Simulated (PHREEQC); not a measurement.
Part of a PHREEQC output (ion-association model, wateq4f.dat) (species under 1e-09 mol/kgw left out):

```
Initial solution 1.

-----------------------------Solution composition------------------------------

	Elements           Molality       Moles

	As(5)             1.400e-05   1.400e-05
	N(5)              1.100e-01   1.100e-01
	P                 9.000e-03   9.000e-03

----------------------------Description of solution----------------------------

                                       pH  =   1.041      Charge balance
                                       pe  =   4.000
                        Activity of water  =   0.996
                 Ionic strength (mol/kgw)  =   1.108e-01
                       Mass of water (kg)  =   1.000e+00
                 Total alkalinity (eq/kg)  =  -1.190e-01
                       Temperature (°C)  =  25.00
                  Electrical balance (eq)  =   2.521e-17
 Percent error, 100*(Cat-|An|)/(Cat+|An|)  =   0.00
                               Iterations  =  11
                                  Total H  = 1.111495e+02
                                  Total O  = 5.587227e+01

----------------------------Distribution of species----------------------------

                                               Log       Log       Log    mole V
   Species          Molality    Activity  Molality  Activity     Gamma  cm³/mol

   H+              1.108e-01   9.099e-02    -0.955    -1.041    -0.086      0.00
   H2O             5.551e+01   9.961e-01     1.744    -0.002     0.000     18.07
As(5)         1.400e-05
   H3AsO4          1.305e-05   1.339e-05    -4.884    -4.873     0.011     (0)
   H2AsO4-         9.508e-07   7.374e-07    -6.022    -6.132    -0.110     (0)
N(5)          1.100e-01
   NO3-            1.100e-01   8.195e-02    -0.959    -1.086    -0.128     (0)
P             9.000e-03
   H3PO4           8.197e-03   8.409e-03    -2.086    -2.075     0.011     (0)
   H2PO4-          8.026e-04   6.277e-04    -3.095    -3.202    -0.107     (0)
   HPO4-2          1.177e-09   4.283e-10    -8.929    -9.368    -0.439     (0)

------------------------------Saturation indices-------------------------------

  Phase               SI** log IAP   log K(298 K,   1 atm)

  As2O5(cr)       -17.97     -9.74    8.23  As2O5
  H2(g)           -10.08    -13.23   -3.15  H2
  H2O(g)           -1.51     -0.00    1.51  H2O
  O2(g)           -63.03    -65.92   -2.89  O2

**For a gas, SI = log10(fugacity). Fugacity = pressure * phi / 1 atm.
  For ideal gases, phi = 1.
```

Question: What share of the P does its main species hold, and what mean charge does dissolved P carry?

Answer: H3PO4 holds 91 % of the P; over all its species the charge per P is -0.09.

Precipitation was switched off in this run. Complexes and solids missing from the database can't appear. H3PO4, which wateq4f.dat lacks, is added to it with the constant of phreeqc.dat. Rows of some solids may be left out of the saturation table. The pe isn't typed and stays at its default of 4, so the indices of metals, sulfur and redox gases mean little.
